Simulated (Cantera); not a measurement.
A perfectly stirred reactor is fed with C2H6 : O2 : N2 = 1 : 2.92 : 19.2 (molar parts), equivalence ratio 1.2, at 0.210 bar; it is adiabatic with a 675 K inlet, and is followed from long to short residence time, starting on the burning branch (τ in s: 0.36, 0.1, 0.029, 0.008, 0.0023, 0.00064, 0.00018, 5e-05, 1.4e-05, 4e-06).

Cantera simulation using GRI-Mech 3.0 (53 species, 325 reactions); the numbers are that mechanism's predictions, not measurements.

Task: Predict: blow-out, bracketed by the residence times tried; x(C2H6) at τ = 0.360 s; x(O2) at τ = 0.360 s; x(OH) at τ = 0.360 s; x(H) at τ = 0.360 s; x(CH2O) at τ = 0.360 s; x(C2H6) at τ = 0.640 ms; x(O2) at τ = 0.640 ms.

Result: 
| Property | Value |
|---|---|
| blow-out, bracketed by the residence times tried | burning at 2.30 ms, out at 0.640 ms |
| x(C2H6) at τ = 0.360 s | 5.55e-7 |
| x(O2) at τ = 0.360 s | 0.000635 |
| x(OH) at τ = 0.360 s | 0.00155 |
| x(H) at τ = 0.360 s | 0.00289 |
| x(CH2O) at τ = 0.360 s | 4.59e-7 |
| x(C2H6) at τ = 0.640 ms | 0.0433 |
| x(O2) at τ = 0.640 ms | 0.126 |
